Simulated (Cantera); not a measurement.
A perfectly stirred reactor is fed with CH2O : O2 : N2 : CH4 = 0.0024 : 0.0058 : 1 : 0.055 (molar parts), equivalence ratio 19, at 9.87 atm; it is held at 1525 K, and followed from long to short residence time.

Detailed kinetics in Cantera: GRI-Mech 3.0 (53 species, 325 reactions). GRI-Mech 3.0 stops at C3 and has no aromatics, soot or wall deposition, so with more carbon than oxygen in the feed, carbon stays in small species such as C2H2 where larger ones or solid carbon would form.

Problem. Predict: x(CH2O) at τ = 0.420 s; x(O2) at τ = 0.420 s; x(HO2) at τ = 0.420 s; x(CO2) at τ = 0.420 s; x(CH2O) at τ = 14.0 ms; x(O2) at τ = 14.0 ms; x(HO2) at τ = 14.0 ms; x(CO2) at τ = 14.0 ms; x(H2O2) at τ = 14.0 ms.

Solution. 
```json
{
  "x(CH2O) at τ = 0.420 s": "2.36e-6",
  "x(O2) at τ = 0.420 s": "8.07e-5",
  "x(HO2) at τ = 0.420 s": "1.66e-8",
  "x(CO2) at τ = 0.420 s": "0.000316",
  "x(CH2O) at τ = 14.0 ms": "8.11e-5",
  "x(O2) at τ = 14.0 ms": "0.00224",
  "x(HO2) at τ = 14.0 ms": "2.41e-7",
  "x(CO2) at τ = 14.0 ms": "0.000174",
  "x(H2O2) at τ = 14.0 ms": "7.10e-9"
}
```
